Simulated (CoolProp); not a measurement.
The fluid at 364.31 K and 1.03 MPa expands adiabatically to 0.141 MPa with isentropic efficiency 0.8. The same conditions are run with several fluids, on thermodynamics alone (safety and materials aside).

Computed with CoolProp (reference Helmholtz-energy equation of state of each fluid (R1234ze(E): Thol 2016; C3F8 (R218): Lemmon 2006; CH2F2 (R32): Tillner-Roth 1997; vinyl chloride: Thol 2022; ammonia: Gao 2020)).

```tsv
fluid	work (kJ/kg)	final temperature (K)	final density (kg/m³)
R1234ze(E)	36.0	315.2	6.31
C3F8 (R218)	22.8	331.2	9.83
CH2F2 (R32)	73.3	268.0	3.38
vinyl chloride	61.6	281.9	3.88
ammonia	218	252.9	1.18
```
